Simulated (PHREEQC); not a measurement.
Solution A (34 mmol/kgw Pb(NO3)2, 2.3 mmol/kgw HF and 0.06 mmol/kgw Cu(NO3)2) is mixed with solution B (18 mmol/kgw H2SO4, 2.9 mmol/kgw CaCl2 and 0.54 mmol/kgw MnSO4) at 25 °C; shares are by mass of water, 1 kg in all. The system is closed to oxygen. No CO2 enters from the air. The run lets Gypsum, Fluorite, PbF2, Matlockite, Portlandite, Pyrochroite, Cu(OH)2, Brochantite, Antlerite, Atacamite, Cu2(OH)3NO3, Litharge, Anglesite, Cotunnite, Laurionite, Larnakite, Chalcanthite, CuF2:2H2O precipitate or redissolve, and no other solid.

Equilibrium calculation in PHREEQC: ion-association model, wateq4f.dat.

Problem. Predict pH, Anglesite (mol) at share of solution B = 0.1, 0.3, 0.8.

Solution. 
```tsv
share of solution B	pH	Anglesite (mol)
0.1	2.45	0.00184
0.3	2.02	0.00554
0.8	1.67	0.00677
```
